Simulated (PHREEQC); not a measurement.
0.049 g of hydrous ferric oxide (600 m²/g; 0.2 weak and 0.005 strong sites per Fe, Dzombak-Morel constants, diffuse double layer) in 1 kg of water with 0.3 mol/kgw of an inert sodium salt and 4.9e-07 mol/kgw MgCl2, 4.7e-06 mol/kgw SrCl2 and 5.1e-05 mol/kgw BaCl2, at 25 °C; the pH is set by adding NaOH or the inert anion's acid. O2 is buffered at 0.21 atm. The system is closed to CO2. No solid was allowed to form.

Base run: PHREEQC, ion-association model, wateq4f.dat. Each further column changes one thing. The table gives Ba sorbed (%).

```csv
pH,base,no electrostatic term (-no_edl),background salt from 0.3 to 0.03 mol/kgw,oxide from 0.049 to 0.24 g/kgw,0.00017 mol/kgw CuCl2 added
4,0.0,0.0,0.0,0.0,0.0
5,0.0,0.1,0.0,0.0,0.0
6.5,0.1,1.8,0.1,…,0.0
7.5,1.4,…,1.6,6.5,0.0
8.5,4.7,3.8,5.1,22.3,0.0
9.5,7.7,2.5,12.7,…,0.0
11,40.2,…,65.6,…,14.1
12,48.5,0.2,74.8,…,46.4
```

Q: Complete the blanks.

A: 
- 6.5, oxide from 0.049 to 0.24 g/kgw: 0.4
- 7.5, no electrostatic term (-no_edl): 3.6
- 9.5, oxide from 0.049 to 0.24 g/kgw: 34.5
- 11, no electrostatic term (-no_edl): 0.3
- 11, oxide from 0.049 to 0.24 g/kgw: 92.4
- 12, oxide from 0.049 to 0.24 g/kgw: 97.6

 In at least one series the solution becomes supersaturated in solids that the run did not let form, among them Tenorite, Atacamite. The database's constant for dissolved Cu(OH)2 is higher than later reviews accept.
